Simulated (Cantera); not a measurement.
## Adiabatic ignition

An adiabatic, constant-pressure homogeneous reactor starts with C₂H₄ : O₂ : N₂ = 1 : 3.61 : 13.6 (molar parts), at 1350 K and 5.00 bar.

Computed with Cantera and GRI-Mech 3.0 (53 species, 325 reactions). GRI-Mech 3.0 was tuned for natural gas; its chemistry of ethylene as a main component is partial and can be far from experiment.

```tsv
t (s)	T (K)	x C₂H₄	x O₂	x NO	x HCO	x C₂H	x H	x C₂H₂
1.00e-6	1350	0.0549	0.198	<1e-12	3.30e-12	<1e-12	5.19e-11	5.13e-8
3.16e-6	1350	0.0549	0.198	<1e-12	1.48e-11	<1e-12	2.36e-10	1.62e-7
1.00e-5	1350	0.0549	0.198	<1e-12	3.24e-10	<1e-12	5.14e-9	5.17e-7
3.16e-5	1653	0.0262	0.157	1.78e-8	9.95e-5	7.34e-7	0.000708	0.00141
0.000100	2806	<1e-12	0.0423	0.00165	3.42e-8	<1e-12	0.00264	<1e-12
0.000316	2802	<1e-12	0.0401	0.00628	3.31e-8	<1e-12	0.00254	<1e-12
0.00100	2793	<1e-12	0.0372	0.0127	3.24e-8	<1e-12	0.00246	<1e-12
0.00316	2791	<1e-12	0.0364	0.0145	3.23e-8	<1e-12	0.00244	<1e-12
0.0100	2791	<1e-12	0.0364	0.0145	3.23e-8	<1e-12	0.00244	<1e-12
0.0316	2791	<1e-12	0.0364	0.0145	3.23e-8	<1e-12	0.00244	<1e-12
0.100	2791	<1e-12	0.0364	0.0145	3.23e-8	<1e-12	0.00244	<1e-12
```
x: mole fraction; the columns are a selection and need not sum to one.

The time of steepest temperature rise comes out as 33.3 µs, the temperature at 0.100 s is 2791 K and the equilibrium temperature is 2791 K. The x(C₂H₄) at 0.100 s comes out as <1e-12 (gas-phase equilibrium <1e-12), the x(O₂) at 0.100 s comes out as 0.0364 (gas-phase equilibrium 0.0364) and the x(NO) at 0.100 s is 0.0145 (gas-phase equilibrium 0.0145).
